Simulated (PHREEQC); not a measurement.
Part of a PHREEQC output (ion-association model, phreeqc.dat) (species under 1e-09 mol/kgw left out):

```
Initial solution 1.

-----------------------------Solution composition------------------------------

	Elements           Molality       Moles

	F                 1.800e-01   1.800e-01
	Na                7.600e-03   7.600e-03
	P                 3.800e-03   3.800e-03

----------------------------Description of solution----------------------------

                                       pH  =   1.954      Charge balance
                                       pe  =   4.000
    Specific Conductance (µS/cm,  20°C)  = 4399
                        Density (g/cm³)  =   1.00017
                               Volume (L)  =   1.00397
                        Activity of water  =   0.997
                 Ionic strength (mol/kgw)  =   2.006e-02
                       Mass of water (kg)  =   1.000e+00
                 Total alkalinity (eq/kg)  =  -1.762e-01
                       Temperature (°C)  =  20.00
                  Electrical balance (eq)  =  -2.341e-13
 Percent error, 100*(Cat-|An|)/(Cat+|An|)  =  -0.00
                               Iterations  =  10
                                  Total H  = 1.111962e+02
                                  Total O  = 5.552142e+01

----------------------------Distribution of species----------------------------

                                               Log       Log       Log    mole V
   Species          Molality    Activity  Molality  Activity     Gamma  cm³/mol

   H+              1.250e-02   1.112e-02    -1.903    -1.954    -0.051      0.00
   H2O             5.551e+01   9.966e-01     1.744    -0.001     0.000     18.05
F             1.800e-01
   HF              1.548e-01   1.555e-01    -0.810    -0.808     0.002     12.26
   F-              1.175e-02   1.019e-02    -1.930    -1.992    -0.062     -1.29
   HF2-            6.693e-03   5.833e-03    -2.174    -2.234    -0.060     21.91
   NaF             3.857e-05   3.875e-05    -4.414    -4.412     0.002      7.06
Na            7.600e-03
   Na+             7.561e-03   6.607e-03    -2.121    -2.180    -0.059     -1.60
   NaF             3.857e-05   3.875e-05    -4.414    -4.412     0.002      7.06
P             3.800e-03
   H3PO4           2.179e-03   2.190e-03    -2.662    -2.660     0.002     47.12
   H2PO4-          1.621e-03   1.420e-03    -2.790    -2.848    -0.057     33.44
   HPO4-2          1.316e-08   7.704e-09    -7.881    -8.113    -0.233      7.25

------------------------------Saturation indices-------------------------------

  Phase               SI** log IAP   log K(293 K,   1 atm)

  H2(g)           -11.95    -15.04   -3.09  H2
  H2O(g)           -1.64     -0.00    1.63  H2O
  O2(g)           -61.10    -63.95   -2.85  O2

**For a gas, SI = log10(fugacity). Fugacity = pressure * phi / 1 atm.
  For ideal gases, phi = 1.
```

Task: What share of the F does its main species hold, and what mean charge does dissolved F carry?

Result: HF holds 86 % of the F; over all its species the charge per F is -0.10.

No solid was allowed to form. Complexes and solids missing from the database can't appear. Rows of some solids may be left out of the saturation table. The pe isn't typed and stays at its default of 4, so the indices of metals, sulfur and redox gases mean little. The printed conductance leaves out ions that have no diffusion coefficient in the database.
